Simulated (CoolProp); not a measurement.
A single-stage vapour-compression cycle with R1123: evaporating at 207.15 K (dew point), condensing at 231.15 K (bubble point), superheat 5 K, subcooling 5 K, compressor efficiency 0.6, no pressure losses. Each further row changes one setting.

Model: reference Helmholtz-energy equation of state, Akasaka 2020, in CoolProp.

```json
[
 {"case": "as stated", "cooling COP": "4.80", "pressure ratio": "3.16", "discharge temperature (K)": "273.0", "refrigerating effect (kJ/kg)": "208", "volumetric capacity (kJ/m³)": "783"},
 {"case": "evaporating temperature 212.15 K", "cooling COP": "6.34", "pressure ratio": "2.42", "discharge temperature (K)": "264.3", "refrigerating effect (kJ/kg)": "…", "volumetric capacity (kJ/m³)": "1020"},
 {"case": "condensing temperature 226.15 K", "cooling COP": "…", "pressure ratio": "…", "discharge temperature (K)": "261.6", "refrigerating effect (kJ/kg)": "214", "volumetric capacity (kJ/m³)": "808"},
 {"case": "subcooling 10 K", "cooling COP": "…", "pressure ratio": "3.16", "discharge temperature (K)": "273.0", "refrigerating effect (kJ/kg)": "214", "volumetric capacity (kJ/m³)": "808"},
 {"case": "superheat 15 K", "cooling COP": "…", "pressure ratio": "3.16", "discharge temperature (K)": "284.0", "refrigerating effect (kJ/kg)": "215", "volumetric capacity (kJ/m³)": "770"},
 {"case": "compressor efficiency 0.5", "cooling COP": "4.00", "pressure ratio": "3.16", "discharge temperature (K)": "…", "refrigerating effect (kJ/kg)": "208", "volumetric capacity (kJ/m³)": "783"}
]
```

Problem. What belongs in the gaps?

Solution. 
- evaporating temperature 212.15 K, refrigerating effect (kJ/kg): 211
- condensing temperature 226.15 K, cooling COP: 6.18
- condensing temperature 226.15 K, pressure ratio: 2.54
- subcooling 10 K, cooling COP: 4.95
- superheat 15 K, cooling COP: 4.73
- compressor efficiency 0.5, discharge temperature (K): 283.4
